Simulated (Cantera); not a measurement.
Charge: 1 mol C, 0.022 mol CO2, 5.9 mol N2, equilibrated at 1000 Pa.

Equilibrium computed with Cantera from the NASA thermochemical tables; the gas is ideal and each condensed phase is pure. Candidate condensed phases: C; 45 gas species. Ions and electrons are included (thermal ionisation). The numbers say what is thermodynamically allowed, not how fast it happens.

### Question
Which condensed phases are stable at each of these points (T (K)): 3000, 3250, 3500, 3750, 4000, 4250, 4500, 4750, 5000?

### Answer
```json
[
 {"T (K)": "3000", "condensed phases": "C(graphite)", "C condensed (%)": "8.5"},
 {"T (K)": "3250", "condensed phases": "gas only", "C condensed (%)": "0.0"},
 {"T (K)": "3500", "condensed phases": "gas only", "C condensed (%)": "0.0"},
 {"T (K)": "3750", "condensed phases": "gas only", "C condensed (%)": "0.0"},
 {"T (K)": "4000", "condensed phases": "gas only", "C condensed (%)": "0.0"},
 {"T (K)": "4250", "condensed phases": "gas only", "C condensed (%)": "0.0"},
 {"T (K)": "4500", "condensed phases": "gas only", "C condensed (%)": "0.0"},
 {"T (K)": "4750", "condensed phases": "gas only", "C condensed (%)": "0.0"},
 {"T (K)": "5000", "condensed phases": "gas only", "C condensed (%)": "0.0"}
]
```

At 3000 K the condensed part is C(graphite). From 3250 K to 5000 K nothing is condensed.
